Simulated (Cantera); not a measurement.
An isothermal, constant-pressure homogeneous reactor starts with 1.18 % CH2O, 0.852 % O2, 98.0 % N2, at 1400 K and 68000 Pa.

Detailed kinetics in Cantera: GRI-Mech 3.0 (53 species, 325 reactions).

One state of this run: x CH2O = 0.000229; x O2 = 0.00638; x H2O2 = 5.96e-7; x NO = 1.84e-10; x N2O = 9.06e-9. x: mole fraction; the columns are a selection and need not sum to one.

Question: Which value of t (s) does it belong to?
A. 0.0300
B. 0.475
C. 0.000754
D. 0.0754

Answer: C, 0.000754
